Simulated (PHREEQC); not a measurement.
A PHREEQC input (ion-association model, wateq4f.dat):

```
SOLUTION 1
  temp 25
  units mg/kgw
  pH 12.5
  pe -0.8
  Na 15
  K 0.258
  Ca 3.04
  Mg 1.31
  Cl 6.77
  S(6) 6.81 as SO4
  Alkalinity 36.9 as HCO3
  Br 0.573
  Sr 0.0556
  Ba 0.145
END
USE solution 1
EQUILIBRIUM_PHASES 1
  Celestite 0 0
  CO2(g) -2 10
END
```

It stops with these messages:

```
WARNING: Maximum iterations exceeded, 100
WARNING: Maximum iterations exceeded, 100
WARNING: The program has failed to converge to a numerical solution.
ERROR:           Alkalinity has not converged. Total: 6.047287e-04	Calculated: 3.583231e-02	Residual: -3.522758e-02
ERROR: Is non-carbonate alkalinity greater than total alkalinity?
ERROR:                   Ba has not converged. Total: 1.055774e-06	Calculated: 1.217288e-06	Residual: -1.615138e-07
ERROR:                   Br has not converged. Total: 7.171105e-06	Calculated: 7.980447e-06	Residual: -8.093417e-07
ERROR:                   Ca has not converged. Total: 7.584830e-05	Calculated: 1.303543e-04	Residual: -5.450603e-05
ERROR:                   Cl has not converged. Total: 1.909570e-04	Calculated: 2.131053e-04	Residual: -2.214825e-05
ERROR:                    K has not converged. Total: 6.598128e-06	Calculated: 7.364956e-06	Residual: -7.668277e-07
ERROR:                   Mg has not converged. Total: 5.388286e-05	Calculated: 5.569120e-05	Residual: -1.808340e-06
ERROR:                   Na has not converged. Total: 6.524633e-04	Calculated: 7.477792e-04	Residual: -9.531598e-05
ERROR:                 S(6) has not converged. Total: 7.089024e-05	Calculated: 6.209410e-05	Residual: 8.796137e-06
ERROR:                   Sr has not converged. Total: 6.345583e-07	Calculated: 7.836225e-07	Residual: -1.490641e-07
ERROR:                   Mu Ionic strength has not converged. 	Residual: -4.922395e-03
ERROR:               A(H2O) Activity of water has not converged. 	Residual: 5.661144e-04
ERROR: Model failed to converge for initial solution  1.
```

Task: Why does the run stop?

Result: The fault: pH typed as 12.5 with the alkalinity kept. The line should read `pH 5.63` where the input has `pH 12.5`. With the mend the run ends at pH 6.58 and ionic strength 0.00113 mol/kgw.
